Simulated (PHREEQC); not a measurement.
Consider water at 20 °C with 0.0081 mol/kgw ZnBr2 and 0.0023 mol/kgw PbCl2. Closed to the air; pH follows from the charge balance.

Computed with PHREEQC (ion-association model, wateq4f.dat).

Each row changes one thing in this solution. This is a speciation only: nothing precipitates in the calculation.

```
case                                            pH  ionic strength (mol/kgw)  Br- (mol/kgw)  Pb+2 (mol/kgw)  PbBr+ (mol/kgw)  PbCl+ (mol/kgw)  SI of Pb(OH)2 (Pb(OH)2)  SI of Cotunnite (PbCl2)
--------------------------------------------  ----  ------------------------  -------------  --------------  ---------------  ---------------  -----------------------  -----------------------
as made                                       5.34                    0.0295         0.0155         0.00150         0.000665         0.000122                    -0.74                    -3.11
diluted 100-fold with water                   6.17                  0.000311       0.000162             [?]          1.80e-7          3.30e-8                    -0.68                    -8.54
ZnBr2 replaced by SrBr2 at the same molality  5.39                    0.0296         0.0155         0.00150         0.000665         0.000123                    -0.65                    -3.11
ZnBr2 from 0.0081 to 0.00405 mol/kgw           [?]                    0.0178        0.00767             [?]              [?]         0.000157                    -0.69                    -2.98
```

Problem. Complete the blanks.

Solution. 
- diluted 100-fold with water, Pb+2 (mol/kgw): 2.22e-5
- ZnBr2 from 0.0081 to 0.00405 mol/kgw, pH: 5.31
- ZnBr2 from 0.0081 to 0.00405 mol/kgw, Pb+2 (mol/kgw): 0.00171
- ZnBr2 from 0.0081 to 0.00405 mol/kgw, PbBr+ (mol/kgw): 0.000422
